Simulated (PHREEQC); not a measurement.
PHREEQC input (ion-association model, phreeqc.dat):

```
SOLUTION 1
  temp 25
  units mmol/kgw
  pH 7 charge
END
USE solution 1
INCREMENTAL_REACTIONS true
KINETICS 1
  Quartz
    -formula SiO2
    -m0 0.13
    -parms 7.8 1
  -steps 1.25e+06 1.25e+06 1.25e+06 1.25e+06 1.25e+06 1.25e+06 1.25e+06 1.25e+06 1.25e+06 1.25e+06 1.25e+06 1.25e+06 1.25e+06 1.25e+06 1.25e+06 1.25e+06
  -cvode true
EQUILIBRIUM_PHASES 1
  CO2(g) -2.5 10
  O2(g) -0.68 10
SELECTED_OUTPUT 1
  -reset false
  -pH true
  -pe true
  -ionic_strength true
  -water true
  -kinetic_reactants Quartz
  -totals C Si C(-4) C(4)
  -molalities H+ H4SiO4 CO3-2 OH- O2 HCO3- CO2 (CO2)2 H3SiO4- H2SiO4-2
  -saturation_indices Quartz
PRINT
  -reset false
END
```

Selected output (columns that matter, 16 of 16 rows; time (s) added in front):

```
time (s)	Si	m_H4SiO4	si_Quartz	dk_Quartz
1.25e+06	2.5748e-08	2.5748e-08	-3.6088	-2.5748e-08
2.5e+06	5.1491e-08	5.1489e-08	-3.3079	-2.5742e-08
3.75e+06	7.7226e-08	7.7225e-08	-3.1318	-2.5736e-08
5e+06	1.0296e-07	1.0295e-07	-3.0069	-2.5729e-08
6.25e+06	1.2868e-07	1.2868e-07	-2.9101	-2.5723e-08
7.5e+06	1.544e-07	1.5439e-07	-2.831	-2.5717e-08
8.75e+06	1.8011e-07	1.801e-07	-2.7641	-2.571e-08
1e+07	2.0581e-07	2.0581e-07	-2.7061	-2.5704e-08
1.125e+07	2.3151e-07	2.315e-07	-2.655	-2.5698e-08
1.25e+07	2.572e-07	2.5719e-07	-2.6093	-2.5691e-08
1.375e+07	2.8288e-07	2.8288e-07	-2.568	-2.5685e-08
1.5e+07	3.0856e-07	3.0856e-07	-2.5303	-2.5679e-08
1.625e+07	3.3424e-07	3.3423e-07	-2.4955	-2.5672e-08
1.75e+07	3.599e-07	3.5989e-07	-2.4634	-2.5666e-08
1.875e+07	3.8556e-07	3.8555e-07	-2.4335	-2.566e-08
2e+07	4.1122e-07	4.1121e-07	-2.4055	-2.5653e-08
```
